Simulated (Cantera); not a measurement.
Predominance diagram of Fe at 750 K against the partial pressures of O2 and H2O (log10, bar). Standard-state values (1 bar) from the NASA 1993 polynomials, evaluated with Cantera. Candidates: Fe(α), FeO(s), Fe(OH)2(s), Fe(OH)3(s), Fe2O3(s), Fe3O4(s). Only these pure phases compete in this equilibrium. FeO: taken at fixed stoichiometry.

```
log p(H2O) \ log p(O2)
        columns: -26, -24.9, -23.7, -22.6, -21.5, -20.3, -19.2, -18.1, -17, -15.8, -14.7, -13.6, -12.4, -11.3, -10.2, -9, -7.9, -6.8, -5.7, -4.5, -3.4, -2.3, -1.1, 0
      0  A A A A A A A B B B B B B B B B B B B B B B B B
   -2.4  A A A A A A A B B B B B B B B B B B B B B B B B
   -4.7  A A A A A A A B B B B B B B B B B B B B B B B B
   -7.1  A A A A A A A B B B B B B B B B B B B B B B B B
   -9.5  A A A A A A A B B B B B B B B B B B B B B B B B
  -11.8  A A A A A A A B B B B B B B B B B B B B B B B B
  -14.2  A A A A A A A B B B B B B B B B B B B B B B B B
  -16.5  A A A A A A A B B B B B B B B B B B B B B B B B
  -18.9  A A A A A A A B B B B B B B B B B B B B B B B B
  -21.3  A A A A A A A B B B B B B B B B B B B B B B B B
  -23.6  A A A A A A A B B B B B B B B B B B B B B B B B
    -26  A A A A A A A B B B B B B B B B B B B B B B B B
```

A: Fe3O4(s); B: Fe2O3(s).
